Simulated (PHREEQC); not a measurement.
# Geothermal or formation water: speciation

Model water analysis in mg/kgw, 40 °C, pH 6.42, pe 9.8: Na 222; K 14.2; Ca 1630; Mg 118; Cl 1410; S(6) as SO4 111; Alkalinity as HCO3 1190; B 0.217.

Valence states are taken as typed.

The numbers come from PHREEQC with the ion-association model, wateq4f.dat.

Problem. Give the saturation index SI = log(IAP/K) of Halite (NaCl), Nahcolite (NaHCO3), Brucite (Mg(OH)2), Gypsum (CaSO4:2H2O), before anything precipitates. Which could form?

Solution. Halite -5.27; Nahcolite -3.63; Brucite -5.83; Gypsum -1.03. All of them are undersaturated. (pH 6.42.)

Constants without temperature data keep their 25 °C values here.

A positive SI says that a solid can form, not how fast.
